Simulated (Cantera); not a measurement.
# Equilibrium for titanium nitride, carbide and oxide coatings: Ti(NMe2)4 + C3H8 + H2

Charge: 1 mol Ti(NMe2)4, 0.05 mol C3H8, 1.9 mol H2, at 16.0 Pa.

Cantera equilibrium calculation (NASA polynomials, part measured and part estimated; ideal gas, pure solids and liquids). Candidate condensed phases: C, C6H6, C7H8, C8H18, Ti, TiC, TiN; 93 gas species. The feed counts by its element totals alone. TiN, TiC: taken at fixed stoichiometry. Condensed phases not in the tables: solid solutions among these carbides, nitrides and lower oxides. Rates play no part.

```
T (K)  log p H2  log p H  log p N2  log p HCN  n C(graphite)  n TiN(s)  n TiC(s)
-----  --------  -------  --------  ---------  -------------  --------  --------
1000      -3.84   -10.56     -4.81      -9.61           8.15      1.00         0
1100      -3.84    -9.51     -4.81      -8.98           8.15      1.00         0
1200      -3.85    -8.63     -4.70      -8.41           7.15         0      1.00
1300      -3.85    -7.88     -4.70      -7.96           7.15         0      1.00
1400      -3.85    -7.24     -4.70      -7.58           7.15         0      1.00
1500      -3.85    -6.68     -4.70      -7.25           7.14         0      1.00
1600      -3.86    -6.19     -4.70      -6.97           7.14         0      1.00
1700      -3.86    -5.76     -4.71      -6.72           7.13         0      1.00
1800      -3.87    -5.38     -4.71      -6.50           7.11         0     1.000
1900      -3.88    -5.04     -4.72      -6.31           7.09         0     1.000
2000      -3.91    -4.74     -4.74      -6.15           7.05         0     1.000
2100      -3.96    -4.49     -4.76      -6.03           7.00         0     0.999
2200      -4.05    -4.27     -4.80      -5.94           6.94         0     0.997
```
log p: log10 of the partial pressure in bar; n: condensed amount in mol.

From 1000 K to 1100 K the condensed part is C(graphite) + TiN(s). From 1200 K to 2200 K the condensed part is C(graphite) + TiC(s).
